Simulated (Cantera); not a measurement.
A Cantera script and what it prints.

```python
import numpy as np
import cantera as ct

gas_names = """
    NO2 N
""".split()
cond_names = """
    Sr(a) Sr(b) Sr(L) SrO(s) SrO(L)
""".split()


def load(file, names, dense=False):
    # The tables refer to 1 bar. Condensed volumes are neglected.
    table = {s.name: s for s in ct.Species.list_from_file(file)}
    out = []
    for n in names:
        d = dict(table[n].input_data)
        d["thermo"] = dict(d["thermo"], **{"reference-pressure": 1e5})
        if dense:
            d["equation-of-state"] = {"model": "constant-volume", "density": "1e6 g/cm^3"}
        out.append(ct.Species.from_dict(d))
    return out


species = {s.name: s for s in load("nasa_gas.yaml", gas_names) + load("nasa_condensed.yaml", cond_names)}
# Each term lists the table entries of one substance; the one whose range holds T is used.
reactions = {
    'NO2(g) + 2 Sr = 2 SrO + N(g)':
        [(-1, ['NO2']), (-2, ['Sr(a)', 'Sr(b)', 'Sr(L)']), (2, ['SrO(s)', 'SrO(L)']), (1, ['N'])],
}


def pick(names, T):
    return next(species[n] for n in names if species[n].thermo.min_temp <= T <= species[n].thermo.max_temp)


results = []
for label, terms in reactions.items():
    print(label)
    print("     T/K   dH/kJ  dS/(J/K)   dG/kJ   log10 K")
    for T in [1025, 1125, 1225, 1325, 1425]:
        used = [(nu, pick(names, T)) for nu, names in terms]
        dH = sum(nu * s.thermo.h(T) for nu, s in used) / 1e6
        dS = sum(nu * s.thermo.s(T) for nu, s in used) / 1e3
        dG = dH - T * dS / 1e3
        logK = -dG * 1e6 / (ct.gas_constant * T * np.log(10))
        results.append((label, T, dH, dS, dG, logK, [s.name for _, s in used]))
        print(f"{T:8g} {dH:8.1f} {dS:8.1f} {dG:8.1f} {logK:8.2f}")
```

Output:

```
NO2(g) + 2 Sr = 2 SrO + N(g)
     T/K   dH/kJ  dS/(J/K)   dG/kJ   log10 K
    1025   -733.0    -63.1   -668.3    34.06
    1125   -748.1    -77.6   -660.8    30.68
    1225   -747.4    -77.0   -653.0    27.85
    1325   -746.5    -76.4   -645.4    25.44
    1425   -745.6    -75.7   -637.8    23.38
```

Standard-state values (1 bar) from the NASA 1993 polynomials, evaluated with Cantera. Condensed species are held in their standard states even where they would react or evaporate.
